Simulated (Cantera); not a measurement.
Cu + CO₂ + N₂ + O₂ (metals in furnace atmospheres)

Charge: 1 mol Cu, 0.042 mol CO₂, 1.6 mol N₂, a varied amount of O₂, at 1.00 bar.

Cantera equilibrium calculation (NASA polynomials, part measured and part estimated; ideal gas, pure solids and liquids). Candidate condensed phases: C, Cu, CuO, Cu₂O; 27 gas species. Each liquid is taken as pure. Mutual solubility and eutectic melting of coexisting phases are not modelled. Equilibrium is a limit: real reactors are often held back by kinetics, nucleation or transport.

Stable condensed phases:

```
T in °C \ n(O₂) in mol
         0.018 0.025 0.036  0.05 0.071   0.1  0.14   0.2  0.29  0.41  0.57  0.81   1.2
   1527      A     A     A     A     A     A     A     A     B     B     B     B     B
   1452      A     A     A     A     A     A     A     A     B     B     B     B     B
   1377      A     A     A     A     A     A     A     A     B     B     B     B     B
   1302      A     A     A     A     A     A     A     A     B     B     B     B     B
   1227      A     A     A     A     A     A     A     A     B     B     B     B     B
   1152      A     A     A     A     A     A     A     A     B     B     B     B     B
   1077      A     A     A     A     A     A     A     A     B     B     B     B     B
   1002      A     A     A     A     A     A     A     A     B     B     C     D     D
    927      A     A     A     A     A     A     A     A     B     C     D     D     D
```

A: Cu + Cu₂O; B: Cu₂O; C: CuO + Cu₂O; D: CuO.
